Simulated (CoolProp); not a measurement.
A single-stage vapour-compression cycle with the fluid: evaporating at 199.15 K (dew point), condensing at 245.15 K (bubble point), superheat 5 K, subcooling 0 K, compressor efficiency 0.65, no pressure losses. The same conditions are run with several fluids, on thermodynamics alone (safety and materials aside).

Values from CoolProp's reference Helmholtz-energy equation of state of each fluid (CHF3 (R23): Penoncello 2003; R22: Kamei 1995; C2F6 (R116): Lemmon 2006; propylene: Lemmon 2013; propane: Lemmon 2009; CH3F (R41): Lemmon 2006).

```tsv
fluid	cooling COP	pressure ratio	discharge temperature (K)	refrigerating effect (kJ/kg)	volumetric capacity (kJ/m³)
CHF3 (R23)	2.17	6.83	327.5	175	1200
R22	2.31	11.3	349.2	206	167
C2F6 (R116)	2.02	6.48	265.7	71.0	762
propylene	2.34	8.98	319.9	372	237
propane	2.36	9.47	309.3	361	182
CH3F (R41)	2.19	6.85	367.9	388	1040
```
